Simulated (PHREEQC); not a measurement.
Acid mine or pickling water: speciation

Synthetic water in mmol/kgw, 60 °C, pH 2.95:

| constituent | mmol/kgw |
|---|---|
| Na | 106 |
| K | 15.1 |
| Ca | 2.03 |
| Mg | 7.65 |
| Cl | 3.85 |
| S(6) | 71.4 |
| Si | 1.5 |
| Sr | 0.139 |

Valence states are taken as typed.

Model: Pitzer model, pitzer.dat, run in PHREEQC.

This is a speciation only: nothing precipitates in the calculation.

Predict the specific conductance, density, osmotic coefficient.

specific conductance 24300 µS/cm; density 0.992 g/cm³; osmotic coefficient 0.793.

In which forms is S present?

SO4-2 92 %, HSO4- 8.5 % of the S.

Saturation is exceeded, for instance for Celestite; the values hold only as long as no solid forms. At this temperature some constants are extrapolated from 25 °C, and those without enthalpy data are left unchanged.
